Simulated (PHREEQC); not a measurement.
Part of a PHREEQC output (ion-association model, phreeqc.dat) (species under 1e-09 mol/kgw left out):

```
Initial solution 1.

-----------------------------Solution composition------------------------------

	Elements           Molality       Moles

	B                 6.000e-05   6.000e-05
	Na                9.003e-02   9.003e-02
	S(6)              9.000e-02   9.000e-02

----------------------------Description of solution----------------------------

                                       pH  =   1.489      Charge balance
                                       pe  =   4.000
    Specific Conductance (µS/cm,  28°C)  = 21884
                        Density (g/cm³)  =   1.00438
                               Volume (L)  =   1.00640
                        Activity of water  =   0.996
                 Ionic strength (mol/kgw)  =   1.609e-01
                       Mass of water (kg)  =   1.000e+00
                 Total alkalinity (eq/kg)  =  -8.997e-02
                       Temperature (°C)  =  28.00
                  Electrical balance (eq)  =   1.188e-14
 Percent error, 100*(Cat-|An|)/(Cat+|An|)  =   0.00
                               Iterations  =   9
                                  Total H  = 1.111026e+02
                                  Total O  = 5.586640e+01

----------------------------Distribution of species----------------------------

                                               Log       Log       Log    mole V
   Species          Molality    Activity  Molality  Activity     Gamma  cm³/mol

   H+              4.024e-02   3.241e-02    -1.395    -1.489    -0.094      0.00
   H2O             5.551e+01   9.963e-01     1.744    -0.002     0.000     18.08
B             6.000e-05
   H3BO3           6.000e-05   6.226e-05    -4.222    -4.206     0.016     39.45
Na            9.003e-02
   Na+             8.518e-02   6.455e-02    -1.070    -1.190    -0.120     -0.84
   NaSO4-          4.847e-03   3.676e-03    -2.315    -2.435    -0.120     17.04
S(6)          9.000e-02
   HSO4-           4.973e-02   3.755e-02    -1.303    -1.425    -0.122     40.81
   SO4-2           3.543e-02   1.115e-02    -1.451    -1.953    -0.502     16.30
   NaSO4-          4.847e-03   3.676e-03    -2.315    -2.435    -0.120     17.04

------------------------------Saturation indices-------------------------------

  Phase               SI** log IAP   log K(301 K,   1 atm)

  H2(g)           -11.03    -14.14   -3.11  H2
  H2O(g)           -1.43     -0.00    1.43  H2O
  O2(g)           -60.23    -63.14   -2.91  O2

**For a gas, SI = log10(fugacity). Fugacity = pressure * phi / 1 atm.
  For ideal gases, phi = 1.
```

Q: What share of the S does its main species hold, and what mean charge does dissolved S carry?

A: HSO4- holds 55 % of the S; over all its species the charge per S is -1.39.

This is a speciation only: nothing precipitates in the calculation. Species that the database lacks are ignored. Rows of some solids may be left out of the saturation table. The pe isn't typed and stays at its default of 4, so the indices of metals, sulfur and redox gases mean little.
